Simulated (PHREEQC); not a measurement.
PHREEQC input (ion-association model, wateq4f.dat):

```
SOLUTION 1
  temp 50
  units mmol/kgw
  pH 7 charge
  F 2.53
  K 0.13
  Si 0.00024
  S(6) 31
END
```

Output (species under 1e-08 mol/kgw left out):

```
Initial solution 1.

-----------------------------Solution composition------------------------------

	Elements           Molality       Moles

	F                 2.530e-03   2.530e-03
	K                 1.300e-04   1.300e-04
	S(6)              3.100e-02   3.100e-02
	Si                2.400e-07   2.400e-07

----------------------------Description of solution----------------------------

                                       pH  =   1.487      Charge balance
                                       pe  =   4.000
                        Activity of water  =   0.999
                 Ionic strength (mol/kgw)  =   4.576e-02
                       Mass of water (kg)  =   1.000e+00
                 Total alkalinity (eq/kg)  =  -6.440e-02
                       Temperature (°C)  =  50.00
                  Electrical balance (eq)  =   1.586e-17
 Percent error, 100*(Cat-|An|)/(Cat+|An|)  =   0.00
                               Iterations  =  13
                                  Total H  = 1.110768e+02
                                  Total O  = 5.563022e+01

----------------------------Distribution of species----------------------------

                                               Log       Log       Log    mole V
   Species          Molality    Activity  Molality  Activity     Gamma  cm³/mol

   H+              3.827e-02   3.260e-02    -1.417    -1.487    -0.070      0.00
   H2O             5.551e+01   9.988e-01     1.744    -0.001     0.000     18.23
F             2.530e-03
   HF              2.477e-03   2.503e-03    -2.606    -2.601     0.005     (0)
   F-              3.945e-05   3.195e-05    -4.404    -4.495    -0.092     (0)
   H2F2            6.293e-06   6.359e-06    -5.201    -5.197     0.005     (0)
   HF2-            4.283e-07   3.469e-07    -6.368    -6.460    -0.092     (0)
K             1.300e-04
   K+              1.256e-04   1.019e-04    -3.901    -3.992    -0.091     (0)
   KSO4-           4.365e-06   3.609e-06    -5.360    -5.443    -0.083     (0)
S(6)          3.100e-02
   HSO4-           2.364e-02   1.936e-02    -1.626    -1.713    -0.087     (0)
   SO4-2           7.359e-03   3.370e-03    -2.133    -2.472    -0.339     (0)
   KSO4-           4.365e-06   3.609e-06    -5.360    -5.443    -0.083     (0)
Si            2.400e-07
   H4SiO4          2.399e-07   2.424e-07    -6.620    -6.615     0.005     (0)

------------------------------Saturation indices-------------------------------

  Phase               SI** log IAP   log K(323 K,   1 atm)

  Chalcedony       -3.33     -6.61   -3.28  SiO2
  Cristobalite     -3.34     -6.61   -3.28  SiO2
  H2(g)           -10.97    -14.22   -3.25  H2
  H2O(g)           -0.91     -0.00    0.91  H2O
  O2(g)           -53.46    -56.49   -3.03  O2
  Quartz           -2.97     -6.61   -3.64  SiO2
  Silicagel        -3.85     -6.61   -2.77  SiO2
  SiO2(a)          -4.09     -6.61   -2.52  SiO2

**For a gas, SI = log10(fugacity). Fugacity = pressure * phi / 1 atm.
  For ideal gases, phi = 1.
```

Precipitation was switched off in this run. Complexes and solids missing from the database can't appear. Constants without temperature data keep their 25 °C values here. SiF6-2 is the database's only silicon fluoride. Rows of some solids may be left out of the saturation table. The pe isn't typed and stays at its default of 4, so the indices of metals, sulfur and redox gases mean little. Solids whose constants lack an enthalpy keep their 25 °C log K in the table.
